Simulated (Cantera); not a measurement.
Stirred combustor or abatement burner

A perfectly stirred reactor is fed with CH3OH : O2 : N2 = 1 : 2.05 : 7.73 (molar parts), equivalence ratio 0.73, at 87000 Pa; it is adiabatic with a 450 K inlet, and is followed from long to short residence time, starting on the burning branch (τ in s: 0.19, 0.086, 0.04, 0.019, 0.0086, 0.004, 0.0018, 0.00085, 0.0004, 0.00018, 8.5e-05, 3.9e-05).

Cantera simulation using GRI-Mech 3.0 (53 species, 325 reactions); the numbers are that mechanism's predictions, not measurements. GRI-Mech 3.0 was tuned for natural gas; its chemistry of methanol as a main component is partial and can be far from experiment.

```csv
τ (s),T (K),x CH3OH,x O2,x C2H,x CH2O,x NO,x C2H6,x H2O2
0.19,2026,1.06e-6,0.0485,<1e-12,9.54e-7,0.000342,<1e-12,8.41e-8
0.086,2020,2.01e-6,0.0487,<1e-12,1.82e-6,0.000205,<1e-12,9.48e-8
0.040,2011,3.51e-6,0.0490,<1e-12,3.22e-6,0.000132,<1e-12,1.13e-7
0.019,1996,5.85e-6,0.0494,<1e-12,5.43e-6,8.80e-5,<1e-12,1.42e-7
0.0086,1972,9.88e-6,0.0501,<1e-12,9.27e-6,5.61e-5,<1e-12,1.86e-7
0.0040,1941,1.65e-5,0.0511,<1e-12,1.55e-5,3.57e-5,<1e-12,2.45e-7
0.0018,1900,2.87e-5,0.0526,<1e-12,2.68e-5,2.27e-5,4.67e-12,3.29e-7
0.00085,1853,5.10e-5,0.0544,1.14e-12,4.64e-5,1.53e-5,2.52e-11,4.36e-7
0.00040,1799,9.88e-5,0.0572,4.48e-12,8.67e-5,9.96e-6,1.53e-10,5.85e-7
0.00018,1726,0.000245,0.0626,1.81e-11,0.000204,4.82e-6,1.39e-9,8.60e-7
8.5e-5,450,0.0928,0.190,<1e-12,<1e-12,<1e-12,<1e-12,<1e-12
3.9e-5,450,0.0928,0.190,<1e-12,<1e-12,<1e-12,<1e-12,<1e-12
```
x: mole fraction; the columns are a selection and need not sum to one.
